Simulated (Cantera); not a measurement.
What does this Cantera script print?

```python
import numpy as np
import cantera as ct

gas_names = """
    C CCL CCL2 CCL3 CCL4 CH CHCL CHCL3 CH2 CH2CL2 CH3 CH3CL CH4 C2 C2CL2 C2CL4 C2CL6 C2H C2HCL
    C2H2,acetylene C2H2,vinylidene C2H3,vinyl C2H4 C2H5 C2H6 C3 C3H3,propargyl C3H4,allene C3H4,propyne
    C3H4,cyclo- C3H5,allyl C3H6,propylene C3H6,cyclo- C3H7,n-propyl C3H7,i-propyl C3H8 C4 C4H2
    C4H4,1,3-cyclo- C4H6,butadiene C4H6,2-butyne C4H6,cyclo- C4H8,1-butene C4H8,cis2-buten
    C4H8,tr2-butene C4H8,isobutene C4H8,cyclo- C4H9,n-butyl C4H9,i-butyl C4H9,s-butyl C4H9,t-butyl
    C4H10,isobutane C4H10,n-butane C5 C5H6,1,3cyclo- C5H8,cyclo- C5H10,1-pentene C5H10,cyclo-
    C5H11,pentyl C5H11,t-pentyl C5H12,n-pentane C5H12,i-pentane CH3C(CH3)2CH3 C6H2 C6H5,phenyl C6H6
    C6H10,cyclo- C6H12,1-hexene C6H12,cyclo- C6H13,n-hexyl C7H7,benzyl C7H8 C7H14,1-heptene
    C7H15,n-heptyl C7H16,n-heptane C8H8,styrene C8H10,ethylbenz C8H16,1-octene C8H17,n-octyl
    C8H18,isooctane C8H18,n-octane C9H19,n-nonyl C10H8,naphthale C10H21,n-decyl C12H9,o-bipheny
    C12H10,bipheny CL CL2 H HCL H2 Si SiC SiC2 SiC4H12 SiCL SiCL2 SiCL3 SiCL4 SiH SiHCL3 SiH2 SiH2CL2
    SiH3 SiH3CL SiH4 Si2 Si2C Si3
""".split()
cond_names = """
    C(gr) C6H6(L) C7H8(L) C8H18(L),n-octa Si(cr) Si(L) SiC(b)
""".split()


def load(file, names, dense=False):
    # The tables refer to 1 bar. Condensed volumes are neglected.
    table = {s.name: s for s in ct.Species.list_from_file(file)}
    out = []
    for n in names:
        d = dict(table[n].input_data)
        d["thermo"] = dict(d["thermo"], **{"reference-pressure": 1e5})
        if dense:
            d["equation-of-state"] = {"model": "constant-volume", "density": "1e6 g/cm^3"}
        out.append(ct.Species.from_dict(d))
    return out


gas = ct.Solution(thermo="ideal-gas", species=load("nasa_gas.yaml", gas_names))
cond = {s.name: ct.Solution(thermo="fixed-stoichiometry", species=[s], name=s.name)
        for s in load("nasa_condensed.yaml", cond_names, dense=True)}
atoms = {
    'SiH2Cl2': {'Si': 1, 'H': 2, 'CL': 2},
    'C2H4': {'C': 2, 'H': 4},
    'H2': {'H': 2},
}
top_T = {'C(gr)': 4500, 'SiC(b)': 3050}  # K; cautious upper limits of use, not melting points


def equilibrate(T, P, feed):
    n = {}
    for name, mol in feed.items():
        for a, k in atoms[name].items():
            n[a] = n.get(a, 0.0) + k * mol
    gas.TPX = T, P, n
    mass = sum(n.values()) * gas.mean_molecular_weight
    gas.equilibrate("TP")
    valid = [c for c in cond.values() if c.min_temp <= T <= top_T.get(c.name, c.max_temp)]
    mix = ct.Mixture([(gas, mass / gas.mean_molecular_weight)] + [(c, 0.0) for c in valid])
    mix.T, mix.P = T, P
    mix.equilibrate("TP", solver="vcs", rtol=1e-11, max_steps=5000)
    return mix


results = []
feed = {'SiH2Cl2': 1, 'C2H4': 0.0077, 'H2': 5.4}  # mol
P = 5100  # Pa
for T in [950, 1025, 1100, 1175, 1250, 1325, 1400, 1475, 1550, 1625, 1700, 1775, 1850, 1925]:
    mix = equilibrate(T, P, feed)
    results.append((T, P, feed, dict(zip(mix.species_names, mix.species_moles))))

top = {s: max(r[3][s] / sum(r[3][g] for g in gas_names) for r in results) for s in gas_names}
cols = sorted((s for s in top if top[s] > 0.001), key=lambda s: -top[s])[:6]
seen = [c for c in cond_names if any(r[3].get(c, 0) > 1e-12 for r in results)]
print("log10 of partial pressures in bar; condensed amounts in mol")
print(f"{'T/K':>10s}" + "".join(f"{s[:9]:>10s}" for s in cols + seen))
for T, P, feed, n in results:
    ng = sum(n[g] for g in gas_names)
    print(f"{T:10.4g}" + "".join(f"{np.log10(max(n[s] / ng * P / 1e5, 1e-99)):10.3f}" for s in cols)
          + "".join(f"{n.get(c, 0):10.4g}" for c in seen))
```

Output:

```
log10 of partial pressures in bar; condensed amounts in mol
       T/K        H2       HCL     SiCL2     SiCL4    SiHCL3     SiCL3    Si(cr)     Si(L)    SiC(b)
       950    -1.332    -3.165    -4.814    -2.551    -3.056    -4.444    0.4739         0   0.01539
      1025    -1.336    -2.891    -4.193    -2.580    -3.091    -4.046    0.4915         0   0.01539
      1100    -1.343    -2.664    -3.676    -2.636    -3.146    -3.727    0.5117         0   0.01539
      1175    -1.353    -2.482    -3.253    -2.739    -3.237    -3.491    0.5272         0   0.01539
      1250    -1.364    -2.347    -2.929    -2.921    -3.387    -3.352    0.5285         0   0.01539
      1325    -1.375    -2.260    -2.707    -3.211    -3.617    -3.326    0.5142         0   0.01539
      1400    -1.382    -2.215    -2.579    -3.606    -3.923    -3.406    0.4949         0   0.01539
      1475    -1.385    -2.198    -2.513    -4.058    -4.269    -3.552    0.4793         0    0.0154
      1550    -1.387    -2.195    -2.479    -4.514    -4.617    -3.719    0.4678         0    0.0154
      1625    -1.387    -2.196    -2.460    -4.949    -4.947    -3.887    0.4587         0    0.0154
      1700    -1.388    -2.196    -2.451    -5.350    -5.254    -4.047         0    0.4543    0.0154
      1775    -1.390    -2.179    -2.462    -5.698    -5.537    -4.194         0     0.471   0.01539
      1850    -1.392    -2.164    -2.475    -6.022    -5.798    -4.332         0    0.4862   0.01538
      1925    -1.394    -2.151    -2.489    -6.322    -6.042    -4.462         0     0.499   0.01534
```

Equilibrium computed with Cantera from the NASA thermochemical tables; the gas is ideal and each condensed phase is pure. Mutual solubility and eutectic melting of coexisting phases are not modelled. The tables' values for SiCl3, SiCl are old estimates; treat these amounts as uncertain. Gases not in the tables: Si2H6 and higher silanes.
